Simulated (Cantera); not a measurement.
Input: 1 mol Al, 0.47 mol H₂O, 18 mol H₂, 5.1 mol N₂.

Cantera equilibrium calculation (NASA polynomials, part measured and part estimated; ideal gas, pure solids and liquids). Candidate condensed phases: Al, AlN, Al₂O₃, H₂O; 35 gas species. Mutual solubility and eutectic melting of coexisting phases are not modelled. Condensed phases not in the tables: aluminium oxynitride. Gases not in the tables: Al(OH)₃. The numbers say what is thermodynamically allowed, not how fast it happens.

**Question.** What condenses at these points (T in °C, P in Pa): (1775, 100); (875, 3200); (725, 10000); (1625, 32000); (725, 10000)?

**Answer.** 
```
T (°C)  P in Pa  condensed phases  Al condensed (%)
------  -------  ----------------  ----------------
1775        100             Al₂O₃              19.7
875        3200       AlN + Al₂O₃             100.0
725       10000       AlN + Al₂O₃             100.0
1625      32000       AlN + Al₂O₃              99.9
725       10000       AlN + Al₂O₃             100.0
```
